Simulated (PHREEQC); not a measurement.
PHREEQC input (ion-association model with all activity coefficients set to 1, phreeqc.dat):

```
SOLUTION 1
  temp 64
  units mol/kgw
  pH 7 charge
  Cl 1.22
  Na 0.94
  Mn(2) 0.14
END
```

Output:

```
Initial solution 1.

-----------------------------Solution composition------------------------------

	Elements           Molality       Moles

	Cl                1.220e+00   1.220e+00
	Mn(2)             1.400e-01   1.400e-01
	Na                9.400e-01   9.400e-01

----------------------------Description of solution----------------------------

                                       pH  =   5.560      Charge balance
                                       pe  =   4.000
    Specific Conductance (µS/cm,  64°C)  = 155778
                        Density (g/cm³)  =   1.02909
                               Volume (L)  =   1.04224
                        Activity of water  =   0.964
                 Ionic strength (mol/kgw)  =   1.071e+00
                       Mass of water (kg)  =   1.000e+00
                 Total alkalinity (eq/kg)  =   3.093e-15
                       Temperature (°C)  =  64.00
                  Electrical balance (eq)  =   4.515e-12
 Percent error, 100*(Cat-|An|)/(Cat+|An|)  =   0.00
                               Iterations  =   6
                                  Total H  = 1.110124e+02
                                  Total O  = 5.550622e+01

----------------------------Distribution of species----------------------------

                                               Log       Log       Log    mole V
   Species          Molality    Activity  Molality  Activity     Gamma  cm³/mol

   H+              2.751e-06   2.751e-06    -5.560    -5.560    -0.000      0.00
   OH-             4.181e-08   4.181e-08    -7.379    -7.379    -0.000     -1.51
   H2O             5.551e+01   9.639e-01     1.744    -0.016     0.000     18.36
Cl            1.220e+00
   Cl-             1.043e+00   1.043e+00     0.018     0.018    -0.000     19.17
   MnCl+           7.686e-02   7.686e-02    -1.114    -1.114    -0.000      1.60
   MnCl2           3.499e-02   3.499e-02    -1.456    -1.456     0.000     55.20
   MnCl3-          1.005e-02   1.005e-02    -1.998    -1.998    -0.000     46.82
H(0)          7.602e-23
   H2              3.801e-23   3.801e-23   -22.420   -22.420     0.000     28.58
Mn(2)         1.400e-01
   MnCl+           7.686e-02   7.686e-02    -1.114    -1.114    -0.000      1.60
   MnCl2           3.499e-02   3.499e-02    -1.456    -1.456     0.000     55.20
   Mn+2            1.809e-02   1.809e-02    -1.743    -1.743    -0.000    -16.02
   MnCl3-          1.005e-02   1.005e-02    -1.998    -1.998    -0.000     46.82
   MnOH+           2.709e-06   2.709e-06    -5.567    -5.567    -0.000     (0)
   Mn(OH)3-        1.233e-20   1.233e-20   -19.909   -19.909    -0.000     (0)
Na            9.400e-01
   Na+             9.400e-01   9.400e-01    -0.027    -0.027    -0.000      0.78
   NaOH            3.930e-18   3.930e-18   -17.406   -17.406     0.000     (0)
O(0)          7.237e-37
   O2              3.619e-37   3.619e-37   -36.441   -36.441     0.000     32.55

------------------------------Saturation indices-------------------------------

  Phase               SI** log IAP   log K(337 K,   1 atm)

  H2(g)           -19.28    -22.42   -3.14  H2
  H2O(g)           -0.65     -0.02    0.63  H2O
  Halite           -1.61     -0.01    1.60  NaCl
  Hausmannite      -5.30     47.19   52.50  Mn3O4
  Manganite        -6.43     18.91   25.34  MnOOH
  O2(g)           -33.37    -36.44   -3.08  O2
  Pyrochroite      -5.85      9.35   15.20  Mn(OH)2
  Pyrolusite       -7.41     28.45   35.86  MnO2:H2O

**For a gas, SI = log10(fugacity). Fugacity = pressure * phi / 1 atm.
  For ideal gases, phi = 1.
```

This is a speciation only: nothing precipitates in the calculation. Ionic strength above about 0.7 mol/kgw puts this run outside the model's range. Complexes and solids missing from the database can't appear. At this temperature some constants are extrapolated from 25 °C, and those without enthalpy data are left unchanged. Rows of some solids may be left out of the saturation table. The pe isn't typed and stays at its default of 4, so the indices of metals, sulfur and redox gases mean little. The printed conductance leaves out ions that have no diffusion coefficient in the database. Solids whose constants lack an enthalpy keep their 25 °C log K in the table.
